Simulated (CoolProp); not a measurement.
A single-stage vapour-compression cycle with the fluid: evaporating at 298.15 K (dew point), condensing at 320.15 K (bubble point), superheat 5 K, subcooling 5 K, compressor efficiency 0.7, no pressure losses. The same conditions are run with several fluids, on thermodynamics alone (safety and materials aside).

Computed with CoolProp (reference Helmholtz-energy equation of state of each fluid (hydrogen sulfide: Lemmon 2006; isopentane: Lemmon 2006; R407C: Lemmon 2003; R125: Lemmon 2005; isobutene: Lemmon 2005; R245fa: Akasaka 2015)). Blends and air are pseudo-pure fits.

Question: Rank hydrogen sulfide, isopentane, R407C, R125, isobutene, R245fa by cooling COP, highest first.

Answer: isopentane (9.03), R245fa (8.98), isobutene (8.91), hydrogen sulfide (8.23), R125 (7.64), R407C (6.62)

```json
[
 {"fluid": "hydrogen sulfide", "pressure ratio": "1.65", "discharge temperature (K)": "355.5", "refrigerating effect (kJ/kg)": "384", "volumetric capacity (kJ/m³)": "12600"},
 {"fluid": "isopentane", "pressure ratio": "2.05", "discharge temperature (K)": "325.4", "refrigerating effect (kJ/kg)": "314", "volumetric capacity (kJ/m³)": "860"},
 {"fluid": "R407C", "pressure ratio": "2.03", "discharge temperature (K)": "342.6", "refrigerating effect (kJ/kg)": "162", "volumetric capacity (kJ/m³)": "6850"},
 {"fluid": "R125", "pressure ratio": "1.72", "discharge temperature (K)": "329.6", "refrigerating effect (kJ/kg)": "91.2", "volumetric capacity (kJ/m³)": "7890"},
 {"fluid": "isobutene", "pressure ratio": "1.85", "discharge temperature (K)": "329.4", "refrigerating effect (kJ/kg)": "326", "volumetric capacity (kJ/m³)": "2420"},
 {"fluid": "R245fa", "pressure ratio": "2.11", "discharge temperature (K)": "327.8", "refrigerating effect (kJ/kg)": "173", "volumetric capacity (kJ/m³)": "1440"}
]
```
